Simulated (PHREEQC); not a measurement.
A solution holds 0.12 mol/kgw KOH and 0.00019 mol/kgw K2CO3, at 25 °C. Closed to the air; pH follows from the charge balance.

All values are PHREEQC results (ion-association model, wateq4f.dat), not measurements.

Each row changes one thing in this solution. No solid was allowed to form.

| case | pH | ionic strength (mol/kgw) |
|---|---|---|
| as made | 12.95 | 0.121 |
| diluted 2-fold with water | 12.68 | 0.0603 |
| 0.0025 mol/kgw HCl added | 12.95 | 0.121 |
| 0.01 mol/kgw HCl added | 12.92 | 0.121 |
| K2CO3 left out | 12.95 | 0.120 |
| temperature from 25 to 15 °C | 13.30 | 0.121 |
| KOH left out | 10.07 | 0.000450 |
| KOH replaced by KI at the same molality | 9.90 | 0.120 |
